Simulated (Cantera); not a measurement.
Predominance diagram of Fe at 827 °C against the partial pressures of O2 and SO2 (log10, bar). Cantera with NASA thermochemical tables; ideal gases at 1 bar, condensed phases pure. Candidates: Fe(α), FeO(s), FeS(s), Fe2O3(s), Fe2(SO4)3(s), Fe3O4(s). Only these pure phases compete in this equilibrium. FeO, FeS: taken at fixed stoichiometry.

**Question.** Which phase is stable at these pairs, and which metal-bearing vapour leads over it? (0, -4.1); (-21.3, -10.9); (-25.9, -19); (-22.9, -9.5); (-10.7, -13.6); (-4.6, 0); (-19.8, -13.6)

**Answer.** 
```tsv
log p(O2)	log p(SO2)	phase	chief vapour	log p (bar)
0	-4.1	Fe2O3(s)	FeO	-19.2
-21.3	-10.9	FeS(s)	Fe	-13.3
-25.9	-19	Fe(α)	Fe	-11.9
-22.9	-9.5	FeS(s)	Fe	-16.3
-10.7	-13.6	Fe3O4(s)	FeO	-16.7
-4.6	0	Fe2O3(s)	FeO	-18.0
-19.8	-13.6	Fe(α)	Fe	-11.9
```
